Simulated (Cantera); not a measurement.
Standard-state values (1 bar) from the NASA 1993 polynomials, evaluated with Cantera. Values are per mole of reaction as written; species without (g) are pure solids or liquids, kept so even where they would boil at 1 bar.

Q: Between 300 and 2173 K, where is each reaction favourable under standard conditions?
- H₂(g) + SrF₂ ⇌ 2 HF(g) + Sr
- 2 H(g) + SrF₂ ⇌ 2 HF(g) + Sr

A: 
- H₂(g) + SrF₂ ⇌ 2 HF(g) + Sr: ΔG° is 615 kJ at 300 K and 315 kJ at 2173 K; it stays positive (K < 1). ΔH° is 588 kJ and ΔS° 126 J/K at 2173 K.
- 2 H(g) + SrF₂ ⇌ 2 HF(g) + Sr: ΔG° is 209 kJ at 300 K and 122 kJ at 2173 K; it stays positive (K < 1). ΔH° is 133 kJ and ΔS° 5 J/K at 2173 K.
